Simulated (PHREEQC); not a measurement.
Synthetic water in mg/kgw, 20 °C, pH 6.49, pe 11.6:

| constituent | mg/kgw |
|---|---|
| Na | 0.0254 |
| K | 2.15e-06 |
| Ca | 0.0615 |
| Mg | 0.00191 |
| Cl | 0.0366 |
| S(6) as SO4 | 0.032 |
| Alkalinity as HCO3 | 0.161 |
| Pb | 0.00249 |

Cl is adjusted to close the charge balance.
Valence states are taken as typed.

Model: ion-association model, phreeqc.dat, run in PHREEQC.

**Question.** Give the saturation index SI = log(IAP/K) of Pb(OH)2 (Pb(OH)2), Cerussite (PbCO3), before anything precipitates. Which could form?

**Answer.** Pb(OH)2 -3.30; Cerussite -4.18. All of them are undersaturated. (pH 6.49.)

A positive SI says that a solid can form, not how fast.
